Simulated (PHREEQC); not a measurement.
A made-up water analysis in mmol/kgw, 25 °C, pH 6.91: Na 179; K 3.17; Ca 4.12; Mg 1.67; Cl 190; S(6) 6.81; Alkalinity (meq/kgw) 0.316; Sr 0.958; Br 0.755.

Valence states are taken as typed.

Model: Pitzer model, pitzer.dat, run in PHREEQC.

Q: The ionic strength comes out as 0.214 mol/kgw. What activity coefficients do Sr+2, SO4-2, Na+, Ca+2, Cl- get?

A: Sr+2 0.29, SO4-2 0.20, Na+ 0.74, Ca+2 0.28, Cl- 0.71. Single-ion values are on the MacInnes scale.

No solid was allowed to form. Saturation is exceeded, for instance for Celestite; the values hold only as long as no solid forms. Complexes and solids missing from the database can't appear.
